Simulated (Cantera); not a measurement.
Input: 1 mol Si3N4, 2.3 mol H2O, a varied amount of N2, 0.43 mol N2O, held at 0.133 bar.

Method: chemical equilibrium by Gibbs-energy minimisation in Cantera with the NASA 1993 tables (ideal gas, pure condensed phases). Candidate condensed phases: H2O, Si, SiO2, Si2N2O, Si3N4; 35 gas species. Mutual solubility and eutectic melting of coexisting phases are not modelled. The tables hold silica as quartz up to 1696 K and as liquid above; real silica turns to tridymite and cristobalite and melts near 1996 K. Gases not in the tables: Si(OH)4. Kinetics and transport are ignored.

Stable condensed phases, one row left out:

```
T in K \ n(N2) in mol
          52  83 130 210 330 520 820
   1923    A   A   A   B   C   C   C
   1823    D   A   A   A   A   A   A
   1773    D   D   D   A   A   A   A
   1723    D   D   D   D   D   A   A
   1673    D   D   D   D   D   D   D
   1623    D   D   D   D   D   D   D
   1573    D   D   D   D   D   D   D
   1523    D   D   D   D   D   D   D
   1473    D   D   D   D   D   D   D
   1423    D   D   D   D   D   D   D
   1373    D   D   D   D   D   D   D
   1323    D   D   D   D   D   D   D
```

A: Si2N2O; B: Si2N2O + Si3N4; C: Si3N4; D: SiO2 + Si2N2O.

Question: Give the row for 1873 K.

Answer: 52: Si2N2O; 83: Si2N2O; 130: Si2N2O; 210: Si2N2O; 330: Si2N2O; 520: Si2N2O; 820: Si3N4.
